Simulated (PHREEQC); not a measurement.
Part of a PHREEQC output (ion-association model, wateq4f.dat) (species under 1e-09 mol/kgw left out):

```
Initial solution 1.

-----------------------------Solution composition------------------------------

	Elements           Molality       Moles

	B                 5.400e-04   5.400e-04
	Cl                7.800e-01   7.800e-01
	F                 2.160e-03   2.160e-03
	Fe(3)             2.693e-01   2.693e-01
	N(5)              2.790e-02   2.790e-02

----------------------------Description of solution----------------------------

                                       pH  =   1.868      Charge balance
                                       pe  =   4.000
                        Activity of water  =   0.986
                 Ionic strength (mol/kgw)  =   8.581e-01
                       Mass of water (kg)  =   1.000e+00
                 Total alkalinity (eq/kg)  =  -5.408e-01
                       Temperature (°C)  =  25.00
                  Electrical balance (eq)  =   1.341e-10
 Percent error, 100*(Cat-|An|)/(Cat+|An|)  =   0.00
                               Iterations  =  13
                                  Total H  = 1.110482e+02
                                  Total O  = 5.560751e+01

----------------------------Distribution of species----------------------------

                                               Log       Log       Log    mole V
   Species          Molality    Activity  Molality  Activity     Gamma  cm³/mol

   H+              1.814e-02   1.356e-02    -1.741    -1.868    -0.126      0.00
   H2O             5.551e+01   9.859e-01     1.744    -0.006     0.000     18.07
B             5.400e-04
   H3BO3           5.400e-04   6.580e-04    -3.268    -3.182     0.086     (0)
Cl            7.800e-01
   Cl-             5.159e-01   3.138e-01    -0.287    -0.503    -0.216     (0)
   FeCl+2          1.583e-01   2.818e-02    -0.801    -1.550    -0.749     (0)
   FeCl2+          5.136e-02   3.951e-02    -1.289    -1.403    -0.114     (0)
   FeCl3           1.017e-03   1.240e-03    -2.992    -2.907     0.086     (0)
F             2.160e-03
   FeF+2           2.155e-03   3.836e-04    -2.667    -3.416    -0.749     (0)
   FeF2+           1.914e-06   1.243e-06    -5.718    -5.906    -0.187     (0)
   HF              1.358e-06   1.655e-06    -5.867    -5.781     0.086     (0)
   F-              1.378e-07   8.139e-08    -6.861    -7.089    -0.229     (0)
Fe(3)         2.693e-01
   FeCl+2          1.583e-01   2.818e-02    -0.801    -1.550    -0.749     (0)
   FeCl2+          5.136e-02   3.951e-02    -1.289    -1.403    -0.114     (0)
   Fe+3            4.080e-02   2.974e-03    -1.389    -2.527    -1.137     (0)
   FeOH+2          7.843e-03   1.396e-03    -2.106    -2.855    -0.749     (0)
   Fe2(OH)2+4      3.495e-03   5.248e-05    -2.457    -4.280    -1.823     (0)
   FeF+2           2.155e-03   3.836e-04    -2.667    -3.416    -0.749     (0)
   FeCl3           1.017e-03   1.240e-03    -2.992    -2.907     0.086     (0)
   Fe3(OH)4+5      2.605e-04   3.687e-07    -3.584    -6.433    -2.849     (0)
   Fe(OH)2+        5.075e-05   3.363e-05    -4.295    -4.473    -0.179     (0)
   FeF2+           1.914e-06   1.243e-06    -5.718    -5.906    -0.187     (0)
N(5)          2.790e-02
   NO3-            2.790e-02   1.580e-02    -1.554    -1.801    -0.247     (0)

------------------------------Saturation indices-------------------------------

  Phase               SI** log IAP   log K(298 K,   1 atm)

  Fe(OH)2.7Cl.3     5.39      2.35   -3.04  Fe(OH)2.7Cl0.3
  Fe(OH)3(a)       -1.83      3.06    4.89  Fe(OH)3
  Goethite          4.06      3.06   -1.00  FeOOH
  H2(g)           -11.74    -14.89   -3.15  H2
  H2O(g)           -1.52     -0.01    1.51  H2O
  Hematite         10.14      6.14   -4.01  Fe2O3
  Maghemite        -0.25      6.14    6.39  Fe2O3
  O2(g)           -59.73    -62.62   -2.89  O2

**For a gas, SI = log10(fugacity). Fugacity = pressure * phi / 1 atm.
  For ideal gases, phi = 1.
```

What share of the Cl does its main species hold, and what mean charge does dissolved Cl carry?

Cl- holds 66 % of the Cl; over all its species the charge per Cl is -0.19.

This is a speciation only: nothing precipitates in the calculation. The solution is supersaturated, for example in Hematite (slow to form), Goethite (slow to form), so a real one may precipitate; this is no full list. The ionic strength is past about 0.7 mol/kgw, beyond the range of this activity model, so the values are rough. Real BF4- forms and hydrolyses slowly; the run takes it at equilibrium. Fluoro complexes past AlF4- and FeF3 are missing from the database. Rows of some solids may be left out of the saturation table. The pe isn't typed and stays at its default of 4, so the indices of metals, sulfur and redox gases mean little.
